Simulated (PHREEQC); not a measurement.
Part of a PHREEQC output (ion-association model, wateq4f.dat) (species under 1e-09 mol/kgw left out):

```
Initial solution 1.

-----------------------------Solution composition------------------------------

	Elements           Molality       Moles

	K                 7.600e-02   7.600e-02
	P                 3.800e-02   3.800e-02

----------------------------Description of solution----------------------------

                                       pH  =   9.333      Charge balance
                                       pe  =   4.000
                        Activity of water  =   0.998
                 Ionic strength (mol/kgw)  =   1.104e-01
                       Mass of water (kg)  =   1.000e+00
                 Total alkalinity (eq/kg)  =   3.800e-02
                       Temperature (°C)  =  20.00
                  Electrical balance (eq)  =  -8.594e-12
 Percent error, 100*(Cat-|An|)/(Cat+|An|)  =  -0.00
                               Iterations  =   9
                                  Total H  = 1.110505e+02
                                  Total O  = 5.565824e+01

----------------------------Distribution of species----------------------------

                                               Log       Log       Log    mole V
   Species          Molality    Activity  Molality  Activity     Gamma  cm³/mol

   OH-             1.930e-05   1.459e-05    -4.714    -4.836    -0.122     (0)
   H2O             5.551e+01   9.981e-01     1.744    -0.001     0.000     18.05
K             7.600e-02
   K+              7.416e-02   5.625e-02    -1.130    -1.250    -0.120     (0)
   KHPO4-          1.845e-03   1.446e-03    -2.734    -2.840    -0.106     (0)
P             3.800e-02
   HPO4-2          3.592e-02   1.318e-02    -1.445    -1.880    -0.435     (0)
   KHPO4-          1.845e-03   1.446e-03    -2.734    -2.840    -0.106     (0)
   H2PO4-          1.295e-04   1.015e-04    -3.888    -3.994    -0.106     (0)
   PO4-3           1.102e-04   1.156e-05    -3.958    -4.937    -0.979     (0)

------------------------------Saturation indices-------------------------------

  Phase               SI** log IAP   log K(293 K,   1 atm)

  H2(g)           -26.67    -29.79   -3.13  H2
  H2O(g)           -1.64     -0.00    1.64  H2O
  O2(g)           -31.58    -34.43   -2.85  O2

**For a gas, SI = log10(fugacity). Fugacity = pressure * phi / 1 atm.
  For ideal gases, phi = 1.
```

Q: What share of the P does its main species hold, and what mean charge does dissolved P carry?

A: HPO4-2 holds 95 % of the P; over all its species the charge per P is -1.95.

Precipitation was switched off in this run. Complexes and solids missing from the database can't appear. H3PO4, which wateq4f.dat lacks, is added to it with the constant of phreeqc.dat. Rows of some solids may be left out of the saturation table. The pe isn't typed and stays at its default of 4, so the indices of metals, sulfur and redox gases mean little.
